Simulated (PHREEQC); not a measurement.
Na2SO4 is added in steps, without added water, to 1 kg of water holding 0.049 mol/kgw HF, 0.00018 mol/kgw H2SiF6, 0.0003 mol/kgw H3PO4 and 0.0036 mol/kgw H2SO4, at 77 °C. Oxygen is held at 0.21 atm. No CO2 enters from the air. Solids allowed: Chalcedony. Others were left out.

Base run: PHREEQC, ion-association model, phreeqc.dat. Each further column changes one thing. The table gives F- (mol/kgw).

```tsv
Na2SO4 added (mol)	base	H2SO4 left out	H3PO4 from 0.0003 to 6e-05 mol/kgw	H2SO4 from 0.0036 to 0.018 mol/kgw	no solid may form
0	0.00182	0.00303	0.00184	___	0.00182
0.0075	0.00275	0.00449	0.00278	0.000914	0.00275
0.015	0.00356	0.00550	0.00359	0.00116	0.00356
0.02625	0.00454	0.00662	0.00458	___	0.00454
0.03375	0.00508	___	0.00513	0.00182	0.00508
0.04125	0.00556	___	0.00560	0.00208	0.00556
0.04875	0.00598	0.00814	0.00603	___	0.00598
0.06	0.00654	___	0.00659	0.00267	0.00654
0.0675	0.00687	___	0.00692	0.00289	0.00687
0.075	0.00717	0.00935	0.00722	0.00309	0.00717
```

### Question
Fill in the missing entries.

### Answer

- 0, H2SO4 from 0.0036 to 0.018 mol/kgw: 0.000705
- 0.02625, H2SO4 from 0.0036 to 0.018 mol/kgw: 0.00155
- 0.03375, H2SO4 left out: 0.00720
- 0.04125, H2SO4 left out: 0.00770
- 0.04875, H2SO4 from 0.0036 to 0.018 mol/kgw: 0.00232
- 0.06, H2SO4 left out: 0.00871
- 0.0675, H2SO4 left out: 0.00905

At this temperature some constants are extrapolated from 25 °C, and those without enthalpy data are left unchanged. SiF6-2 is the database's only silicon fluoride.
